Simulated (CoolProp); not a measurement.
A single-stage vapour-compression cycle with the fluid: evaporating at 312.15 K (dew point), condensing at 351.15 K (bubble point), superheat 8 K, subcooling 8 K, compressor efficiency 0.85, no pressure losses. The same conditions are run with several fluids, on thermodynamics alone (safety and materials aside).

Model: reference Helmholtz-energy equation of state of each fluid (dimethyl ether: Wu 2011; CF3OCH3 (HFE-143m): Akasaka 2012; tetrahydrofuran: Fiedler 2023; 1,2-dichloroethane: Thol 2015; isohexane: Lemmon 2006; R245fa: Akasaka 2015), in CoolProp.

```
fluid               cooling COP  pressure ratio  discharge temperature (K)  refrigerating effect (kJ/kg)  volumetric capacity (kJ/m³)
------------------  -----------  --------------  -------------------------  ----------------------------  ---------------------------
dimethyl ether             5.80            2.47                      369.0                           311                         5410
CF3OCH3 (HFE-143m)          [?]            2.51                        [?]                           124                          [?]
tetrahydrofuran             [?]             [?]                      370.6                           388                          412
1,2-dichloroethane         6.41            4.29                      377.7                           313                          232
isohexane                   [?]            3.53                      351.2                           278                          452
R245fa                     5.99            3.09                      355.2                           147                         1930
```

Question: What belongs in the gaps?

Answer: 
- CF3OCH3 (HFE-143m), cooling COP: 5.43
- CF3OCH3 (HFE-143m), discharge temperature (K): 361.6
- CF3OCH3 (HFE-143m), volumetric capacity (kJ/m³): 4820
- tetrahydrofuran, cooling COP: 6.39
- tetrahydrofuran, pressure ratio: 3.81
- isohexane, cooling COP: 6.15

The compression ends wet for: isohexane.
